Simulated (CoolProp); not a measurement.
The fluid at 215.06 K and 0.0503 MPa expands adiabatically to 0.00765 MPa with isentropic efficiency 1. The same conditions are run with several fluids, on thermodynamics alone (safety and materials aside).

Values from CoolProp's reference Helmholtz-energy equation of state of each fluid (CH3F (R41): Lemmon 2006; dry air: Lemmon 2000; CHF3 (R23): Penoncello 2003; ethane: Bücker 2006). Blends and air are pseudo-pure fits.

| fluid | work (kJ/kg) | final temperature (K) | final phase | final density (kg/m³) |
|---|---|---|---|---|
| CH3F (R41) | 80.0 | 157.8 | two-phase, vapour fraction 0.955 | 0.210 |
| dry air | 89.8 | 125.4 | gas | 0.213 |
| CHF3 (R23) | 39.7 | 155.9 | two-phase, vapour fraction 0.976 | 0.427 |
| ethane | 92.6 | 147.4 | two-phase, vapour fraction 0.997 | 0.189 |
